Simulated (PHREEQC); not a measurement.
PHREEQC input (ion-association model, wateq4f.dat):

```
SOLUTION 1
  temp 51
  units mmol/kgw
  pH 7 charge
  S(-2) 4.4
  Na 8.8
  Cl 0.93
END
```

Output (species under 1e-12 mol/kgw left out):

```
Initial solution 1.

-----------------------------Solution composition------------------------------

	Elements           Molality       Moles

	Cl                9.300e-04   9.300e-04
	Na                8.800e-03   8.800e-03
	S(-2)             4.400e-03   4.400e-03

----------------------------Description of solution----------------------------

                                       pH  =  10.721      Charge balance
                                       pe  =   4.000
                        Activity of water  =   1.000
                 Ionic strength (mol/kgw)  =   8.986e-03
                       Mass of water (kg)  =   1.000e+00
                 Total alkalinity (eq/kg)  =   7.870e-03
                       Temperature (°C)  =  51.00
                  Electrical balance (eq)  =  -7.535e-18
 Percent error, 100*(Cat-|An|)/(Cat+|An|)  =  -0.00
                               Iterations  =   9
                                  Total H  = 1.110199e+02
                                  Total O  = 5.550950e+01

----------------------------Distribution of species----------------------------

                                               Log       Log       Log    mole V
   Species          Molality    Activity  Molality  Activity     Gamma  cm³/mol

   OH-             3.285e-03   2.957e-03    -2.483    -2.529    -0.046     (0)
   H+              2.084e-11   1.903e-11   -10.681   -10.721    -0.040      0.00
   H2O             5.551e+01   9.997e-01     1.744    -0.000     0.000     18.24
Cl            9.300e-04
   Cl-             9.300e-04   8.373e-04    -3.032    -3.077    -0.046     (0)
Na            8.800e-03
   Na+             8.800e-03   7.945e-03    -2.056    -2.100    -0.044     (0)
S(-2)         4.400e-03
   HS-             4.214e-03   3.793e-03    -2.375    -2.421    -0.046     (0)
   S-2             1.855e-04   1.239e-04    -3.732    -3.907    -0.175     (0)
   H2S             3.446e-07   3.453e-07    -6.463    -6.462     0.001     (0)

------------------------------Saturation indices-------------------------------

  Phase               SI** log IAP   log K(324 K,   1 atm)

  H2(g)           -29.44    -32.69   -3.25  H2
  H2O(g)           -0.89     -0.00    0.89  H2O
  H2S(g)           -5.20     -6.46   -1.27  H2S
  Halite           -6.81     -5.18    1.64  NaCl
  O2(g)           -16.24    -19.27   -3.03  O2
  Sulfur           18.65      4.09  -14.56  S

**For a gas, SI = log10(fugacity). Fugacity = pressure * phi / 1 atm.
  For ideal gases, phi = 1.
```

No solid was allowed to form. Away from 25 °C the constants follow the database's enthalpies or fits; those with neither stay at their 25 °C values. The polysulfide entries of wateq4f.dat were taken out for this run. Rows of some solids may be left out of the saturation table. The pe isn't typed and stays at its default of 4, so the indices of metals, sulfur and redox gases mean little. Solids whose constants lack an enthalpy keep their 25 °C log K in the table.
